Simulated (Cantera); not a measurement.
## Thermodynamics of titanium nitride, carbide and oxide coatings, feed TiCl₄ + NH₃ + N₂

A closed system holds: 1 mol TiCl₄, 0.12 mol NH₃, 110 mol N₂.

Method: chemical equilibrium by Gibbs-energy minimisation in Cantera with the NASA 1993 tables (ideal gas, pure condensed phases). Candidate condensed phases: NH₄Cl, Ti, TiCl₂, TiCl₃, TiCl₄, TiN; 17 gas species. The tables' values for TiCl₂ are old estimates. TiN: taken at fixed stoichiometry. The numbers say what is thermodynamically allowed, not how fast it happens.

Task: Map the stable condensed phases over T = 800, 850, 900, 950, 1000, 1050, 1100, 1150, 1200, 1250, 1300, 1350, 1400, 1450 °C and P in Pa = 10, 37, 140, 520, 1900, 7200, 27000, 100000.

Result: 
```
T in °C \ P in Pa
             10     37    140    520   1900   7200  27000 100000
   1450       A      A      A      A      A      A      A      A
   1400       A      A      A      A      A      A      A      A
   1350       A      A      A      A      A      A      A      A
   1300       A      A      A      A      A      A      A      A
   1250       A      A      A      A      A      A      A      A
   1200       A      A      A      A      A      A      A      A
   1150       A      A      A      A      A      A      A      B
   1100       A      A      A      A      A      A      B      B
   1050       A      A      A      A      A      B      B      B
   1000       A      A      A      A      A      B      B      B
    950       A      A      A      A      B      B      B      B
    900       A      A      A      B      B      B      B      B
    850       A      A      B      B      B      B      B      B
    800       B      B      B      B      B      B      B      B
```
A: gas only; B: TiN.
